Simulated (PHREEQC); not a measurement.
PHREEQC input (ion-association model, phreeqc.dat):

```
SOLUTION 1
  temp 60
  units mol/kgw
  pH 7 charge
  P 0.026
  C(4) 0.25
  Na 0.5
END
```

Output:

```
Initial solution 1.

-----------------------------Solution composition------------------------------

	Elements           Molality       Moles

	C(4)              2.500e-01   2.500e-01
	Na                5.000e-01   5.000e-01
	P                 2.600e-02   2.600e-02

----------------------------Description of solution----------------------------

                                       pH  =   9.385      Charge balance
                                       pe  =   4.000
    Specific Conductance (µS/cm,  60°C)  = 36693
                        Density (g/cm³)  =   1.00954
                               Volume (L)  =   1.01932
                        Activity of water  =   0.990
                 Ionic strength (mol/kgw)  =   3.713e-01
                       Mass of water (kg)  =   1.000e+00
                 Total alkalinity (eq/kg)  =   4.740e-01
                       Total CO2 (mol/kg)  =   2.500e-01
                       Temperature (°C)  =  60.00
                  Electrical balance (eq)  =  -5.085e-10
 Percent error, 100*(Cat-|An|)/(Cat+|An|)  =  -0.00
                               Iterations  =   8
                                  Total H  = 1.110911e+02
                                  Total O  = 5.636055e+01

----------------------------Distribution of species----------------------------

                                               Log       Log       Log    mole V
   Species          Molality    Activity  Molality  Activity     Gamma  cm³/mol

   OH-             3.624e-04   2.318e-04    -3.441    -3.635    -0.194     -2.79
   H+              5.402e-10   4.123e-10    -9.267    -9.385    -0.117      0.00
   H2O             5.551e+01   9.898e-01     1.744    -0.004     0.000     18.32
C(4)          2.500e-01
   NaCO3-          1.716e-01   1.226e-01    -0.766    -0.911    -0.146      2.70
   HCO3-           4.935e-02   3.427e-02    -1.307    -1.465    -0.158     27.17
   CO3-2           2.567e-02   5.969e-03    -1.591    -2.224    -0.633     -3.58
   NaHCO3          3.368e-03   3.669e-03    -2.473    -2.436     0.037      1.80
   CO2             2.557e-05   2.785e-05    -4.592    -4.555     0.037     36.19
   (CO2)2          3.370e-11   3.670e-11   -10.472   -10.435     0.037     72.38
H(0)          1.618e-30
   H2              8.088e-31   8.810e-31   -30.092   -30.055     0.037     28.58
Na            5.000e-01
   Na+             3.219e-01   2.273e-01    -0.492    -0.643    -0.151      0.37
   NaCO3-          1.716e-01   1.226e-01    -0.766    -0.911    -0.146      2.70
   NaHCO3          3.368e-03   3.669e-03    -2.473    -2.436     0.037      1.80
   NaHPO4-         3.132e-03   2.175e-03    -2.504    -2.663    -0.158     72.22
   NaOH            4.836e-15   5.268e-15   -14.315   -14.278     0.037     (0)
O(0)          1.241e-22
   O2              6.205e-23   6.759e-23   -22.207   -22.170     0.037     32.38
P             2.600e-02
   HPO4-2          2.238e-02   4.908e-03    -1.650    -2.309    -0.659      7.72
   NaHPO4-         3.132e-03   2.175e-03    -2.504    -2.663    -0.158     72.22
   PO4-3           4.475e-04   1.003e-05    -3.349    -4.999    -1.649    -21.17
   H2PO4-          3.937e-05   2.734e-05    -4.405    -4.563    -0.158     33.56
   H3PO4           2.214e-12   2.411e-12   -11.655   -11.618     0.037     48.67

------------------------------Saturation indices-------------------------------

  Phase               SI** log IAP   log K(333 K,   1 atm)

  CO2(g)           -2.77     -4.56   -1.78  CO2
  H2(g)           -26.92    -30.06   -3.14  H2
  H2O(g)           -0.71     -0.00    0.71  H2O
  O2(g)           -19.11    -22.17   -3.06  O2

**For a gas, SI = log10(fugacity). Fugacity = pressure * phi / 1 atm.
  For ideal gases, phi = 1.
```

Precipitation was switched off in this run. Away from 25 °C the constants follow the database's enthalpies or fits; those with neither stay at their 25 °C values. Rows of some solids may be left out of the saturation table. The pe isn't typed and stays at its default of 4, so the indices of metals, sulfur and redox gases mean little. Solids whose constants lack an enthalpy keep their 25 °C log K in the table.
